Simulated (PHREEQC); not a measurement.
A solution holds 0.016 mol Cs2SO4 and 0.0058 mol KOH per kg of water, at 25 °C. Closed to the air; pH follows from the charge balance.

Equilibrium calculation in PHREEQC: ion-association model, wateq4f.dat.

Each row changes one thing in this solution. No solid was allowed to form.

```csv
case,pH,K+ (mol/kgw),KSO4- (mol/kgw)
as made,11.67,0.00553,0.000271
0.02 mol/kgw H3AsO3 added,___,0.00553,0.000271
diluted 2-fold with water,11.39,0.00282,8.43e-5
temperature from 25 to 45 °C,11.07,0.00544,0.000359
KOH from 0.0058 to 0.00522 mol/kgw,___,0.00498,0.000246
temperature from 25 to 90 °C,10.09,___,0.000574
KOH replaced by KHCO3 at the same molality,___,0.00553,0.000271
```

Q: Fill in the missing entries.

A: 
- 0.02 mol/kgw H3AsO3 added, pH: 8.67
- KOH from 0.0058 to 0.00522 mol/kgw, pH: 11.62
- temperature from 25 to 90 °C, K+ (mol/kgw): 0.00523
- KOH replaced by KHCO3 at the same molality, pH: 8.16

Complexes and solids missing from the database can't appear. At this temperature some constants are extrapolated from 25 °C, and those without enthalpy data are left unchanged.
